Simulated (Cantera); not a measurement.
# Equilibrium for fluorocarbon and chlorocarbon gases: CCl4 + H2

A closed system holds: 1 mol CCl4, 0.036 mol H2, at 2123 K.

Equilibrium computed with Cantera from the NASA thermochemical tables; the gas is ideal and each condensed phase is pure. Candidate condensed phases: C, C6H6, C7H8, C8H18; 91 gas species. Kinetics and transport are ignored.

From 1.00 Pa to 1.00 bar the condensed part is C(graphite). The main C-bearing gas is C3 at 1.00 Pa and C2Cl2 at 1.00 bar.

| P (Pa) | x Cl | x Cl2 | x HCl | x H | x C2Cl2 | n C(graphite) |
|---|---|---|---|---|---|---|
| 1 | 0.982 | 7.30e-6 | 0.00903 | 0.00869 | 1.00e-8 | 0.999 |
| 10 | 0.982 | 7.30e-5 | 0.0164 | 0.00157 | 1.00e-7 | 1.000 |
| 100 | 0.981 | 0.000729 | 0.0178 | 0.000172 | 9.98e-7 | 1.000 |
| 1000 | 0.975 | 0.00719 | 0.0181 | 1.76e-5 | 9.85e-6 | 1.000 |
| 10000 | 0.917 | 0.0636 | 0.0191 | 1.97e-6 | 8.72e-5 | 0.999 |
| 100000 | 0.653 | 0.323 | 0.0238 | 3.45e-7 | 0.000442 | 0.997 |
x: gas mole fraction; n: condensed amount in mol.
